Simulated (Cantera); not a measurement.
## Reactions in the system N-O-V

Cantera with NASA thermochemical tables; ideal gases at 1 bar, condensed phases pure. Values are per mole of reaction as written; species without (g) are pure solids or liquids, kept so even where they would boil at 1 bar. VN, VO: taken at fixed stoichiometry.

5 V₂O₄ + 2 VN ⇌ 2 NO(g) + 6 V₂O₃

| T (K) | ΔH° (kJ) | ΔS° (J/K) | ΔG° (kJ) | log10 K |
|---|---|---|---|---|
| 400 | 396.7 | 291.0 | 280.3 | -36.60 |
| 500 | 396.6 | 290.8 | 251.2 | -26.24 |
| 600 | 395.7 | 289.3 | 222.2 | -19.34 |
| 700 | 394.3 | 287.1 | 193.3 | -14.43 |
| 800 | 392.6 | 284.8 | 164.8 | -10.76 |
| 900 | 390.8 | 282.7 | 136.4 | -7.92 |
| 1000 | 389.1 | 280.9 | 108.2 | -5.65 |
| 1100 | 387.8 | 279.6 | 80.2 | -3.81 |
| 1200 | 386.9 | 278.9 | 52.3 | -2.27 |
| 1300 | 386.6 | 278.6 | 24.4 | -0.98 |
| 1400 | 386.9 | 278.9 | -3.5 | 0.13 |

VO₂(g) + N(g) ⇌ VO + NO(g)

| T (K) | ΔH° (kJ) | ΔS° (J/K) | ΔG° (kJ) | log10 K |
|---|---|---|---|---|
| 400 | -579.4 | -165.6 | -513.2 | 67.02 |
| 500 | -578.3 | -163.1 | -496.8 | 51.90 |
| 600 | -577.2 | -161.0 | -480.6 | 41.84 |
| 700 | -576.0 | -159.1 | -464.6 | 34.67 |
| 800 | -574.6 | -157.3 | -448.8 | 29.30 |
| 900 | -573.0 | -155.5 | -433.1 | 25.14 |
| 1000 | -571.3 | -153.6 | -417.7 | 21.82 |
| 1100 | -569.4 | -151.9 | -402.4 | 19.11 |
| 1200 | -567.4 | -150.1 | -387.3 | 16.86 |
| 1300 | -565.2 | -148.3 | -372.4 | 14.96 |
| 1400 | -562.8 | -146.5 | -357.6 | 13.34 |
